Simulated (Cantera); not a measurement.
Feed: 1 mol SiC, 0.093 mol CO2, 540 mol N2, equilibrated at 0.00680 bar.

Method: chemical equilibrium by Gibbs-energy minimisation in Cantera with the NASA 1993 tables (ideal gas, pure condensed phases). Candidate condensed phases: C, Si, SiC, SiO2, Si2N2O, Si3N4; 34 gas species. The tables' values for SiN are old estimates; treat these amounts as uncertain. Kinetics and transport are ignored.

x: gas mole fraction; n: condensed amount in mol.

```json
[
 {"T (K)": "1723", "x N2": "1.000", "x Si": "1.93e-5", "x CO": "0.000269", "x SiC2": "2.74e-9", "n SiC(s)": "0.948", "n C(graphite)": "0"},
 {"T (K)": "1773", "x N2": "1.000", "x Si": "…", "x CO": "0.000282", "x SiC2": "…", "n SiC(s)": "0.941", "n C(graphite)": "0"},
 {"T (K)": "1823", "x N2": "1.000", "x Si": "8.38e-5", "x CO": "0.000303", "x SiC2": "6.00e-8", "n SiC(s)": "0.929", "n C(graphite)": "0"},
 {"T (K)": "1873", "x N2": "1.000", "x Si": "0.000127", "x CO": "0.000325", "x SiC2": "3.19e-7", "n SiC(s)": "0.916", "n C(graphite)": "0"},
 {"T (K)": "1923", "x N2": "0.999", "x Si": "0.000156", "x CO": "0.000338", "x SiC2": "1.89e-6", "n SiC(s)": "0.905", "n C(graphite)": "0"},
 {"T (K)": "1973", "x N2": "0.999", "x Si": "0.000230", "x CO": "0.000341", "x SiC2": "8.38e-6", "n SiC(s)": "0.860", "n C(graphite)": "0.0322"},
 {"T (K)": "2023", "x N2": "0.999", "x Si": "…", "x CO": "0.000341", "x SiC2": "…", "n SiC(s)": "…", "n C(graphite)": "…"},
 {"T (K)": "2073", "x N2": "0.998", "x Si": "0.00104", "x CO": "0.000340", "x SiC2": "5.99e-5", "n SiC(s)": "0.347", "n C(graphite)": "0.463"},
 {"T (K)": "2123", "x N2": "0.998", "x Si": "0.00159", "x CO": "0.000341", "x SiC2": "0.000113", "n SiC(s)": "0", "n C(graphite)": "0.735"},
 {"T (K)": "2173", "x N2": "0.998", "x Si": "0.00161", "x CO": "0.000342", "x SiC2": "0.000140", "n SiC(s)": "0", "n C(graphite)": "0.700"}
]
```

Question: Complete the blanks.

Answer: 
- 1773, x Si: 4.38e-5
- 1773, x SiC2: 1.26e-8
- 2023, x Si: 0.000499
- 2023, x SiC2: 2.30e-5
- 2023, n SiC(s): 0.693
- 2023, n C(graphite): 0.175
